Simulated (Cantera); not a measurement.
Cantera run:

```python
import numpy as np
import cantera as ct

gas_names = """
    C CCL CCLF3 CCL2 CCL2F2 CCL3 CCL3F CCL4 CF CF2 CF3 CF4 CH CHCL CHCLF2 CHCL2F CHCL3 CHF3 CH2 CH2CLF
    CH2CL2 CH2F2 CH3 CH3CL CH3F CH4 C2 C2CL2 C2CL4 C2CL6 C2F2 C2F4 C2H C2HCL C2HF C2H2,acetylene
    C2H2,vinylidene C2H3,vinyl C2H4 C2H5 C2H6 C3 C3H3,propargyl C3H4,allene C3H4,propyne C3H4,cyclo-
    C3H5,allyl C3H6,propylene C3H6,cyclo- C3H7,n-propyl C3H7,i-propyl C3H8 C4 C4H2 C4H4,1,3-cyclo-
    C4H6,butadiene C4H6,2-butyne C4H6,cyclo- C4H8,1-butene C4H8,cis2-buten C4H8,tr2-butene
    C4H8,isobutene C4H8,cyclo- C4H9,n-butyl C4H9,i-butyl C4H9,s-butyl C4H9,t-butyl C4H10,isobutane
    C4H10,n-butane C5 C5H6,1,3cyclo- C5H8,cyclo- C5H10,1-pentene C5H10,cyclo- C5H11,pentyl
    C5H11,t-pentyl C5H12,n-pentane C5H12,i-pentane CH3C(CH3)2CH3 C6H2 C6H5,phenyl C6H6 C6H10,cyclo-
    C6H12,1-hexene C6H12,cyclo- C6H13,n-hexyl C7H7,benzyl C7H8 C7H14,1-heptene C7H15,n-heptyl
    C7H16,n-heptane C8H8,styrene C8H10,ethylbenz C8H16,1-octene C8H17,n-octyl C8H18,isooctane
    C8H18,n-octane C9H19,n-nonyl C10H8,naphthale C10H21,n-decyl C12H9,o-bipheny C12H10,bipheny CL CLF
    CLF3 CL2 F F2 H HCL HF H2 H2F2 H3F3 H4F4 H5F5 H6F6 H7F7
""".split()
cond_names = """
    C(gr) C6H6(L) C7H8(L) C8H18(L),n-octa
""".split()


def load(file, names, dense=False):
    # The tables refer to 1 bar. Condensed volumes are neglected.
    table = {s.name: s for s in ct.Species.list_from_file(file)}
    out = []
    for n in names:
        d = dict(table[n].input_data)
        d["thermo"] = dict(d["thermo"], **{"reference-pressure": 1e5})
        if dense:
            d["equation-of-state"] = {"model": "constant-volume", "density": "1e6 g/cm^3"}
        out.append(ct.Species.from_dict(d))
    return out


gas = ct.Solution(thermo="ideal-gas", species=load("nasa_gas.yaml", gas_names))
cond = {s.name: ct.Solution(thermo="fixed-stoichiometry", species=[s], name=s.name)
        for s in load("nasa_condensed.yaml", cond_names, dense=True)}
atoms = {
    'C2F6': {'C': 2, 'F': 6},
    'HCl': {'H': 1, 'CL': 1},
    'H2': {'H': 2},
}
top_T = {'C(gr)': 4500}  # K; cautious upper limits of use, not melting points


def equilibrate(T, P, feed):
    n = {}
    for name, mol in feed.items():
        for a, k in atoms[name].items():
            n[a] = n.get(a, 0.0) + k * mol
    gas.TPX = T, P, n
    mass = sum(n.values()) * gas.mean_molecular_weight
    gas.equilibrate("TP")
    valid = [c for c in cond.values() if c.min_temp <= T <= top_T.get(c.name, c.max_temp)]
    mix = ct.Mixture([(gas, mass / gas.mean_molecular_weight)] + [(c, 0.0) for c in valid])
    mix.T, mix.P = T, P
    mix.equilibrate("TP", solver="vcs", rtol=1e-11, max_steps=5000)
    return mix


results = []
feed = {'C2F6': 1, 'HCl': 0.022, 'H2': 0.13}  # mol
P = 1000  # Pa
for T in [1598, 1698, 1798, 1898, 1998, 2098, 2198, 2298, 2398, 2498, 2598]:
    mix = equilibrate(T, P, feed)
    results.append((T, P, feed, dict(zip(mix.species_names, mix.species_moles))))

top = {s: max(r[3][s] / sum(r[3][g] for g in gas_names) for r in results) for s in gas_names}
cols = sorted((s for s in top if top[s] > 1e-06), key=lambda s: -top[s])[:5]
seen = [c for c in cond_names if any(r[3].get(c, 0) > 1e-12 for r in results)]
print("log10 of partial pressures in bar; condensed amounts in mol")
print(f"{'T/K':>10s}" + "".join(f"{s[:9]:>10s}" for s in cols + seen))
for T, P, feed, n in results:
    ng = sum(n[g] for g in gas_names)
    print(f"{T:10.4g}" + "".join(f"{np.log10(max(n[s] / ng * P / 1e5, 1e-99)):10.3f}" for s in cols)
          + "".join(f"{n.get(c, 0):10.4g}" for c in seen))
```

It prints:

```
log10 of partial pressures in bar; condensed amounts in mol
       T/K       CF4         F       CF2        HF        CF     C(gr)
      1598    -2.085    -5.550    -4.816    -2.790    -8.974    0.5688
      1698    -2.087    -4.941    -4.281    -2.791    -8.043    0.5659
      1798    -2.094    -4.401    -3.810    -2.794    -7.218    0.5578
      1898    -2.111    -3.920    -3.396    -2.802    -6.484    0.5382
      1998    -2.151    -3.493    -3.036    -2.821    -5.831     0.496
      2098    -2.237    -3.119    -2.736    -2.860    -5.253    0.4147
      2198    -2.408    -2.803    -2.511    -2.930    -4.752    0.2826
      2298    -2.724    -2.554    -2.386    -3.027    -4.335    0.1417
      2398    -3.223    -2.378    -2.377    -3.120    -4.007    0.1428
      2498    -3.865    -2.262    -2.462    -3.184    -3.751    0.3517
      2598    -4.582    -2.185    -2.602    -3.229    -3.546    0.6438
```

Method: chemical equilibrium by Gibbs-energy minimisation in Cantera with the NASA 1993 tables (ideal gas, pure condensed phases). The feed counts by its element totals alone. The tables' values for C2F4 are old estimates; treat these amounts as uncertain. Gases not in the tables: C2F6 and larger saturated fluorocarbons.
